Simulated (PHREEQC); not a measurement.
Part of a PHREEQC output (ion-association model, phreeqc.dat) (species under 1e-09 mol/kgw left out):

```
Initial solution 1.

-----------------------------Solution composition------------------------------

	Elements           Molality       Moles

	K                 1.260e-01   1.260e-01
	P                 4.200e-02   4.200e-02

----------------------------Description of solution----------------------------

                                       pH  =  12.061      Charge balance
                                       pe  =   4.000
    Specific Conductance (µS/cm,  20°C)  = 11211
                        Density (g/cm³)  =   1.00667
                               Volume (L)  =   1.00243
                        Activity of water  =   0.997
                 Ionic strength (mol/kgw)  =   2.281e-01
                       Mass of water (kg)  =   1.000e+00
                 Total alkalinity (eq/kg)  =   8.400e-02
                       Temperature (°C)  =  20.00
                  Electrical balance (eq)  =  -2.960e-11
 Percent error, 100*(Cat-|An|)/(Cat+|An|)  =  -0.00
                               Iterations  =  11
                                  Total H  = 1.110349e+02
                                  Total O  = 5.568546e+01

----------------------------Distribution of species----------------------------

                                               Log       Log       Log    mole V
   Species          Molality    Activity  Molality  Activity     Gamma  cm³/mol

   OH-             1.124e-02   7.846e-03    -1.949    -2.105    -0.156     -3.68
   H2O             5.551e+01   9.970e-01     1.744    -0.001     0.000     18.05
K             1.260e-01
   K+              1.253e-01   8.817e-02    -0.902    -1.055    -0.153      9.19
   KHPO4-          7.028e-04   5.199e-04    -3.153    -3.284    -0.131     39.13
P             4.200e-02
   PO4-3           3.076e-02   1.416e-03    -1.512    -2.849    -1.337    -19.40
   HPO4-2          1.054e-02   3.024e-03    -1.977    -2.519    -0.542      8.46
   KHPO4-          7.028e-04   5.199e-04    -3.153    -3.284    -0.131     39.13
   H2PO4-          5.893e-08   4.360e-08    -7.230    -7.361    -0.131     33.96

------------------------------Saturation indices-------------------------------

  Phase               SI** log IAP   log K(293 K,   1 atm)

  H2(g)           -32.16    -35.25   -3.09  H2
  H2O(g)           -1.63     -0.00    1.63  H2O
  O2(g)           -20.67    -23.53   -2.85  O2

**For a gas, SI = log10(fugacity). Fugacity = pressure * phi / 1 atm.
  For ideal gases, phi = 1.
```

Q: What share of the P does its main species hold, and what mean charge does dissolved P carry?

A: PO4-3 holds 73 % of the P; over all its species the charge per P is -2.72.

No solid was allowed to form. Rows of some solids may be left out of the saturation table. The pe isn't typed and stays at its default of 4, so the indices of metals, sulfur and redox gases mean little.
